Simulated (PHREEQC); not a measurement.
0.01 mol of Chalcedony (SiO2) is brought to equilibrium with 1 kg of water holding 3 mmol/kgw NaCl, at 36 °C, the pH being set by adding NaOH or HCl. Oxygen alone is held at its pressure in air (log pO2 = -0.68). The system is closed to CO2. The run lets Chalcedony precipitate or redissolve, and no other solid.

The numbers come from PHREEQC with the ion-association model, wateq4f.dat.

| pH | dissolved Si (mol/kgw) | H3SiO4- (mol/kgw) |
|---|---|---|
| 4 | 0.000373 | 8.36e-10 |
| 4.38 | 0.000373 | 2.00e-9 |
| 4.75 | 0.000373 | 4.70e-9 |
| 5.12 | 0.000373 | 1.10e-8 |
| 5.5 | 0.000373 | 2.64e-8 |
| 5.88 | 0.000373 | 6.34e-8 |
| 6.25 | 0.000373 | 1.49e-7 |
| 6.62 | 0.000373 | 3.48e-7 |
| 7 | 0.000374 | 8.35e-7 |
| 7.38 | 0.000375 | 2.00e-6 |
| 7.75 | 0.000377 | 4.70e-6 |
| 8.12 | 0.000384 | 1.10e-5 |
| 8.5 | 0.000399 | 2.64e-5 |
| 8.88 | 0.000436 | 6.34e-5 |
| 9.25 | 0.000522 | 0.000149 |
| 9.62 | 0.000723 | 0.000350 |
| 10 | 0.00122 | 0.000843 |

Complexes and solids missing from the database can't appear. At this temperature some constants are extrapolated from 25 °C, and those without enthalpy data are left unchanged.
